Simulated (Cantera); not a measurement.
## Equilibrium for nitride etching: TiN + Cl₂ + H₂

Charge: 1 mol TiN, a varied amount of Cl₂, 15 mol H₂, at 1775 °C and 0.230 bar.

These are equilibrium values from Cantera (NASA tables, ideal gas, pure condensed phases), not measurements of a reactor. Candidate condensed phases: NH₄Cl, Ti, TiCl₂, TiCl₃, TiCl₄, TiN; 17 gas species. The tables' values for TiCl₂ are old estimates; treat these amounts as uncertain. TiN: taken at fixed stoichiometry. Equilibrium is a limit: real reactors are often held back by kinetics, nucleation or transport.

```tsv
n(Cl₂) (mol)	x HCl	x H₂	x TiCl₃	x N₂	x Cl	x TiCl₄	x TiCl₂	n TiN(s)
1.1	0.115	0.868	0.00443	0.00404	0.000427	5.72e-5	0.00353	0.869
1.5	0.147	0.829	0.00784	0.00640	0.000557	0.000132	0.00478	0.788
1.9	0.175	0.794	0.0118	0.00905	0.000677	0.000243	0.00594	0.693
2.5	0.210	0.745	0.0187	0.0134	0.000841	0.000475	0.00754	0.529
3.3	0.248	0.688	0.0288	0.0196	0.00104	0.000900	0.00943	0.279
4.3	0.296	0.622	0.0395	0.0257	0.00130	0.00155	0.0103	0
5.6	0.399	0.523	0.0391	0.0241	0.00191	0.00225	0.00696	0
7.3	0.517	0.410	0.0370	0.0223	0.00279	0.00312	0.00451	0
9.5	0.646	0.287	0.0337	0.0204	0.00417	0.00425	0.00274	0
12	0.766	0.171	0.0296	0.0185	0.00641	0.00574	0.00157	0
16	0.903	0.0301	0.0206	0.0161	0.0180	0.0112	0.000388	0
```
x: gas mole fraction; n: condensed amount in mol.

From 1.1 mol Cl₂ to 3.3 mol Cl₂ the condensed part is TiN(s). From 4.3 mol Cl₂ to 16 mol Cl₂ nothing is condensed. The main Ti-bearing gas is TiCl₃ throughout.
